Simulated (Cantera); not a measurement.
## Stirred combustor or abatement burner

A perfectly stirred reactor is fed with 10.4 % CH4, 18.8 % O2, 70.8 % N2, at 13.8 atm; it is adiabatic with a 700 K inlet, and is followed from long to short residence time, starting on the burning branch (τ in s: 0.085, 0.044, 0.023, 0.012, 0.0062, 0.0032, 0.0017, 0.00086, 0.00045, 0.00023, 0.00012, 6.2e-05).

Model: GRI-Mech 3.0 (53 species, 325 reactions), integrated in Cantera. The pressure lies above the range GRI-Mech 3.0 was tuned for (to about 10 atm).

```json
[
 {"τ (s)": "0.085", "T (K)": "2493", "x CH4": "7.00e-7", "x O2": "0.000645", "x H2O2": "1.26e-7", "x N2O": "2.29e-7", "x NO": "0.00114", "x CH2O": "8.43e-8"},
 {"τ (s)": "0.044", "T (K)": "2493", "x CH4": "1.33e-6", "x O2": "0.000665", "x H2O2": "1.28e-7", "x N2O": "2.31e-7", "x NO": "0.00112", "x CH2O": "1.60e-7"},
 {"τ (s)": "0.023", "T (K)": "2492", "x CH4": "2.48e-6", "x O2": "0.000701", "x H2O2": "1.32e-7", "x N2O": "2.35e-7", "x NO": "0.00109", "x CH2O": "2.99e-7"},
 {"τ (s)": "0.012", "T (K)": "2491", "x CH4": "4.55e-6", "x O2": "0.000767", "x H2O2": "1.40e-7", "x N2O": "2.41e-7", "x NO": "0.00104", "x CH2O": "5.54e-7"},
 {"τ (s)": "0.0062", "T (K)": "2489", "x CH4": "8.20e-6", "x O2": "0.000884", "x H2O2": "1.54e-7", "x N2O": "2.51e-7", "x NO": "0.000970", "x CH2O": "1.02e-6"},
 {"τ (s)": "0.0032", "T (K)": "2486", "x CH4": "1.42e-5", "x O2": "0.00108", "x H2O2": "1.76e-7", "x N2O": "2.68e-7", "x NO": "0.000891", "x CH2O": "1.83e-6"},
 {"τ (s)": "0.0017", "T (K)": "2480", "x CH4": "2.34e-5", "x O2": "0.00138", "x H2O2": "2.10e-7", "x N2O": "2.91e-7", "x NO": "0.000816", "x CH2O": "3.10e-6"},
 {"τ (s)": "0.00086", "T (K)": "2470", "x CH4": "3.86e-5", "x O2": "0.00188", "x H2O2": "2.63e-7", "x N2O": "3.22e-7", "x NO": "0.000743", "x CH2O": "5.32e-6"},
 {"τ (s)": "0.00045", "T (K)": "2457", "x CH4": "6.10e-5", "x O2": "0.00258", "x H2O2": "3.34e-7", "x N2O": "3.58e-7", "x NO": "0.000680", "x CH2O": "8.67e-6"},
 {"τ (s)": "0.00023", "T (K)": "2439", "x CH4": "9.77e-5", "x O2": "0.00361", "x H2O2": "4.33e-7", "x N2O": "3.96e-7", "x NO": "0.000614", "x CH2O": "1.41e-5"},
 {"τ (s)": "0.00012", "T (K)": "2414", "x CH4": "0.000156", "x O2": "0.00501", "x H2O2": "5.61e-7", "x N2O": "4.30e-7", "x NO": "0.000545", "x CH2O": "2.25e-5"},
 {"τ (s)": "6.2e-5", "T (K)": "2383", "x CH4": "0.000258", "x O2": "0.00696", "x H2O2": "7.33e-7", "x N2O": "4.55e-7", "x NO": "0.000464", "x CH2O": "3.63e-5"}
]
```
x: mole fraction; the columns are a selection and need not sum to one.
